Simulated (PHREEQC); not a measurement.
PHREEQC input (ion-association model, phreeqc.dat):

```
SOLUTION 1
  temp 20
  units mol/kgw
  pH 7 charge
  F 0.13036
  Na 0.00036
END
```

Output:

```
Initial solution 1.

-----------------------------Solution composition------------------------------

	Elements           Molality       Moles

	F                 1.304e-01   1.304e-01
	Na                3.600e-04   3.600e-04

----------------------------Description of solution----------------------------

                                       pH  =   1.965      Charge balance
                                       pe  =   4.000
    Specific Conductance (µS/cm,  20°C)  = 3841
                        Density (g/cm³)  =   0.99935
                               Volume (L)  =   1.00327
                        Activity of water  =   0.998
                 Ionic strength (mol/kgw)  =   1.230e-02
                       Mass of water (kg)  =   1.000e+00
                 Total alkalinity (eq/kg)  =  -1.300e-01
                       Temperature (°C)  =  20.00
                  Electrical balance (eq)  =   7.448e-18
 Percent error, 100*(Cat-|An|)/(Cat+|An|)  =   0.00
                               Iterations  =   9
                                  Total H  = 1.111424e+02
                                  Total O  = 5.550622e+01

----------------------------Distribution of species----------------------------

                                               Log       Log       Log    mole V
   Species          Molality    Activity  Molality  Activity     Gamma  cm³/mol

   H+              1.194e-02   1.083e-02    -1.923    -1.965    -0.042      0.00
   OH-             7.069e-13   6.303e-13   -12.151   -12.200    -0.050     -4.25
   H2O             5.551e+01   9.976e-01     1.744    -0.001     0.000     18.05
F             1.304e-01
   HF              1.144e-01   1.147e-01    -0.942    -0.940     0.001     12.26
   F-              8.656e-03   7.719e-03    -2.063    -2.112    -0.050     -1.31
   HF2-            3.645e-03   3.259e-03    -2.438    -2.487    -0.049     21.88
   NaF             1.423e-06   1.427e-06    -5.847    -5.846     0.001      7.06
H(0)          1.744e-15
   H2              8.718e-16   8.742e-16   -15.060   -15.058     0.001     28.61
Na            3.600e-04
   Na+             3.586e-04   3.212e-04    -3.445    -3.493    -0.048     -1.65
   NaF             1.423e-06   1.427e-06    -5.847    -5.846     0.001      7.06
   NaOH            2.019e-26   2.024e-26   -25.695   -25.694     0.001     (0)
O(0)          0.000e+00
   O2              0.000e+00   0.000e+00   -63.908   -63.906     0.001     29.98

------------------------------Saturation indices-------------------------------

  Phase               SI** log IAP   log K(293 K,   1 atm)

  H2(g)           -11.97    -15.06   -3.09  H2
  H2O(g)           -1.63     -0.00    1.63  H2O
  O2(g)           -61.05    -63.91   -2.85  O2

**For a gas, SI = log10(fugacity). Fugacity = pressure * phi / 1 atm.
  For ideal gases, phi = 1.
```

Precipitation was switched off in this run. Rows of some solids may be left out of the saturation table. The pe isn't typed and stays at its default of 4, so the indices of metals, sulfur and redox gases mean little. The printed conductance leaves out ions that have no diffusion coefficient in the database.
